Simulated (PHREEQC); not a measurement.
Na2HPO4 is added in steps, without added water, to 1 kg of water holding 2 mmol/kgw HF, 0.1 mmol/kgw NH4HF2 and 0.00028 mmol/kgw H4SiO4, at 25 °C. Oxygen is held at 0.21 atm. No CO2 enters from the air. Only these solids could form: Quartz.

Base run: PHREEQC, ion-association model, phreeqc.dat. Each further column changes one thing. The table gives pH.

| Na2HPO4 added (mol) | base | HF replaced by (NH4)2SiF6 at the same molality | 3.1e-05 mol/kgw NH3 added | temperature from 25 to 40 °C | no solid may form |
|---|---|---|---|---|---|
| 0 | 3.07 | 3.19 | 3.08 | 3.12 | 3.07 |
| 0.000495 | 3.25 | 3.32 | 3.26 | 3.31 | 3.25 |
| 0.0009075 | 3.43 | 3.42 | 3.45 | 3.50 | 3.43 |
| 0.001403 | 3.72 | 3.54 | 3.75 | 3.81 | 3.72 |
| 0.001898 | 4.31 | 3.65 | 4.39 | 4.40 | 4.31 |
| 0.002393 | 6.25 | 3.75 | 6.30 | 6.22 | 6.25 |
| 0.002805 | 6.62 | 3.83 | 6.65 | 6.58 | 6.62 |
| 0.0033 | 6.84 | 3.92 | 6.86 | 6.80 | 6.84 |

SiF6-2 is the database's only silicon fluoride. Constants without temperature data keep their 25 °C values here.
